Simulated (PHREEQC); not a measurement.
PHREEQC input (ion-association model, wateq4f.dat):

```
SOLUTION 1
  temp 20
  units mol/kgw
  pH 7 charge
  S(6) 0.018
  Ni 0.018
  Cl 0.0064
  Zn 0.0032
END
```

Output (species under 1e-08 mol/kgw left out):

```
Initial solution 1.

-----------------------------Solution composition------------------------------

	Elements           Molality       Moles

	Cl                6.400e-03   6.400e-03
	Ni                1.800e-02   1.800e-02
	S(6)              1.800e-02   1.800e-02
	Zn                3.200e-03   3.200e-03

----------------------------Description of solution----------------------------

                                       pH  =   6.001      Charge balance
                                       pe  =   4.000
                        Activity of water  =   0.999
                 Ionic strength (mol/kgw)  =   5.541e-02
                       Mass of water (kg)  =   1.000e+00
                 Total alkalinity (eq/kg)  =   6.925e-15
                       Temperature (°C)  =  20.00
                  Electrical balance (eq)  =   5.239e-12
 Percent error, 100*(Cat-|An|)/(Cat+|An|)  =   0.00
                               Iterations  =   5
                                  Total H  = 1.110124e+02
                                  Total O  = 5.557822e+01

----------------------------Distribution of species----------------------------

                                               Log       Log       Log    mole V
   Species          Molality    Activity  Molality  Activity     Gamma  cm³/mol

   H+              1.172e-06   9.966e-07    -5.931    -6.001    -0.070      0.00
   H2O             5.551e+01   9.993e-01     1.744    -0.000     0.000     18.05
Cl            6.400e-03
   Cl-             6.297e-03   5.084e-03    -2.201    -2.294    -0.093     (0)
   NiCl+           8.765e-05   7.158e-05    -4.057    -4.145    -0.088     (0)
   ZnCl+           1.274e-05   1.033e-05    -4.895    -4.986    -0.091     (0)
   NiCl2           1.304e-06   1.321e-06    -5.885    -5.879     0.006     (0)
   ZnOHCl          1.575e-07   1.595e-07    -6.803    -6.797     0.006     (0)
   ZnCl2           5.320e-08   5.388e-08    -7.274    -7.269     0.006     (0)
Ni            1.800e-02
   Ni+2            1.260e-02   5.605e-03    -1.900    -2.251    -0.352     (0)
   NiSO4           5.306e-03   5.374e-03    -2.275    -2.270     0.006     (0)
   NiCl+           8.765e-05   7.158e-05    -4.057    -4.145    -0.088     (0)
   Ni(SO4)2-2      3.483e-06   1.549e-06    -5.458    -5.810    -0.352     (0)
   NiCl2           1.304e-06   1.321e-06    -5.885    -5.879     0.006     (0)
   NiOH+           6.644e-07   5.426e-07    -6.178    -6.266    -0.088     (0)
S(6)          1.800e-02
   SO4-2           1.139e-02   5.138e-03    -1.943    -2.289    -0.346     (0)
   NiSO4           5.306e-03   5.374e-03    -2.275    -2.270     0.006     (0)
   ZnSO4           1.080e-03   1.094e-03    -2.966    -2.961     0.006     (0)
   Zn(SO4)2-2      1.068e-04   4.751e-05    -3.971    -4.323    -0.352     (0)
   Ni(SO4)2-2      3.483e-06   1.549e-06    -5.458    -5.810    -0.352     (0)
   HSO4-           5.483e-07   4.473e-07    -6.261    -6.349    -0.088     (0)
Zn            3.200e-03
   Zn+2            1.999e-03   9.447e-04    -2.699    -3.025    -0.326     (0)
   ZnSO4           1.080e-03   1.094e-03    -2.966    -2.961     0.006     (0)
   Zn(SO4)2-2      1.068e-04   4.751e-05    -3.971    -4.323    -0.352     (0)
   ZnCl+           1.274e-05   1.033e-05    -4.895    -4.986    -0.091     (0)
   ZnOH+           8.648e-07   7.063e-07    -6.063    -6.151    -0.088     (0)
   ZnOHCl          1.575e-07   1.595e-07    -6.803    -6.797     0.006     (0)
   ZnCl2           5.320e-08   5.388e-08    -7.274    -7.269     0.006     (0)
   Zn(OH)2         1.181e-08   1.196e-08    -7.928    -7.922     0.006     (0)

------------------------------Saturation indices-------------------------------

  Phase               SI** log IAP   log K(293 K,   1 atm)

  Bianchite        -3.55     -5.32   -1.76  ZnSO4:6H2O
  Bunsenite        -3.00      9.75   12.75  NiO
  Goslarite        -3.31     -5.32   -2.00  ZnSO4:7H2O
  H2(g)           -20.00    -23.13   -3.13  H2
  H2O(g)           -1.64     -0.00    1.64  H2O
  Morenosite       -2.15     -4.54   -2.40  NiSO4:7H2O
  Ni(OH)2          -0.67      9.75   10.42  Ni(OH)2
  Ni4(OH)6SO4      -7.29     24.71   32.00  Ni4(OH)6SO4
  O2(g)           -44.91    -47.76   -2.85  O2
  Retgersite       -2.49     -4.54   -2.05  NiSO4:6H2O
  Zincite(c)       -2.44      8.98   11.41  ZnO
  Zincosite        -8.56     -5.31    3.25  ZnSO4
  Zn(OH)2-a        -3.47      8.98   12.45  Zn(OH)2
  Zn(OH)2-b        -2.77      8.98   11.75  Zn(OH)2
  Zn(OH)2-c        -3.22      8.98   12.20  Zn(OH)2
  Zn(OH)2-e        -2.52      8.98   11.50  Zn(OH)2
  Zn(OH)2-g        -2.73      8.98   11.71  Zn(OH)2
  Zn2(OH)2SO4      -3.84      3.66    7.50  Zn2(OH)2SO4
  Zn2(OH)3Cl       -5.54      9.66   15.20  Zn2(OH)3Cl
  Zn3O(SO4)2      -21.45     -1.65   19.80  ZnO:2ZnSO4
  Zn4(OH)6SO4      -6.78     21.62   28.40  Zn4(OH)6SO4
  Zn5(OH)8Cl2     -10.20     28.30   38.50  Zn5(OH)8Cl2
  ZnCl2           -14.86     -7.61    7.25  ZnCl2
  ZnMetal         -37.24    -11.02   26.22  Zn
  ZnO(a)           -2.33      8.98   11.31  ZnO
  ZnSO4:H2O        -4.88     -5.31   -0.44  ZnSO4:H2O

**For a gas, SI = log10(fugacity). Fugacity = pressure * phi / 1 atm.
  For ideal gases, phi = 1.
```

Precipitation was switched off in this run. Complexes and solids missing from the database can't appear. Rows of some solids may be left out of the saturation table. The pe isn't typed and stays at its default of 4, so the indices of metals, sulfur and redox gases mean little.
